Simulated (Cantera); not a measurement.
Input: 1 mol Ti, 0.13 mol CH₄, 2.3 mol N₂, at 158 Torr.

Method: chemical equilibrium by Gibbs-energy minimisation in Cantera with the NASA 1993 tables (ideal gas, pure condensed phases). Candidate condensed phases: C, C₆H₆, C₇H₈, C₈H₁₈, Ti, TiC, TiN; 93 gas species. Mutual solubility and eutectic melting of coexisting phases are not modelled. TiN, TiC: taken at fixed stoichiometry. Condensed phases not in the tables: solid solutions among these carbides, nitrides and lower oxides. Equilibrium is a limit: real reactors are often held back by kinetics, nucleation or transport.

log p: log10 of the partial pressure in bar; n: condensed amount in mol.

```csv
T (K),log p N₂,log p H₂,log p HCN,log p H,log p CH₄,log p HNC,log p C₂H₂ (acetylene),n C(graphite),n TiN(s),n TiC(s)
1100,-0.74,-1.58,-5.81,-8.38,-4.60,-8.35,-9.45,0.130,1.00,0
1175,-0.74,-1.58,-5.41,-7.70,-4.87,-7.77,-8.77,0.130,1.00,0
1250,-0.74,-1.58,-5.05,-7.10,-5.11,-7.25,-8.18,0.130,1.00,0
1325,-0.74,-1.58,…,…,…,…,…,0.130,1.00,0
1400,-0.74,-1.58,-4.46,-6.10,-5.52,-6.38,-7.18,0.130,1.00,0
1475,-0.74,-1.58,-4.21,-5.68,-5.69,-6.02,-6.75,0.129,1.00,0
1550,-0.74,-1.58,-3.98,-5.29,-5.85,-5.69,-6.37,0.129,1.00,0
1625,-0.74,-1.58,…,…,…,…,…,0.128,1.00,0
1700,-0.74,-1.58,-3.59,-4.62,-6.12,-5.12,-5.71,0.127,1.00,0
1775,-0.73,-1.59,-3.54,-4.33,-6.37,-4.99,-5.66,0,0.873,0.127
1850,-0.73,-1.59,-3.56,-4.07,-6.66,-4.93,-5.75,0,0.873,0.127
```

### Question
Some entries are withheld; supply them.

### Answer

- 1625, log p HCN: -3.78
- 1625, log p H: -4.94
- 1625, log p CH₄: -5.99
- 1625, log p HNC: -5.39
- 1625, log p C₂H₂ (acetylene): -6.03
- 1325, log p HCN: -4.74
- 1325, log p H: -6.57
- 1325, log p CH₄: -5.33
- 1325, log p HNC: -6.79
- 1325, log p C₂H₂ (acetylene): -7.65
